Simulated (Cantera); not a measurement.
Feed: 1 mol SiC, 0.11 mol CO2, 6 mol N2, at 1748 K and 0.620 Pa.

Equilibrium computed with Cantera from the NASA thermochemical tables; the gas is ideal and each condensed phase is pure. Candidate condensed phases: C, Si, SiC, SiO2, Si2N2O, Si3N4; 34 gas species. The tables' values for SiN are old estimates; treat these amounts as uncertain. The numbers say what is thermodynamically allowed, not how fast it happens.

### Question
What is the equilibrium state?

### Answer
* **x(N2)**: 0.951
* **x(CO)**: 0.0333
* **x(Si)**: 0.0141
* **x(SiO)**: 0.00161
* **x(Si2C)**: 0.000113
* **x(SiN)**: 1.78e-5
* **x(SiC2)**: 1.48e-5
* **x(Si2)**: 4.35e-6
* **x(Si2N)**: 1.82e-6
* **n(SiC(s))**: 0.899 mol
* **gas amount**: 6.310 mol
* **log10 activity of C(graphite) (absent)**: -0.50
* **log10 activity of Si(l) (absent)**: -1.22
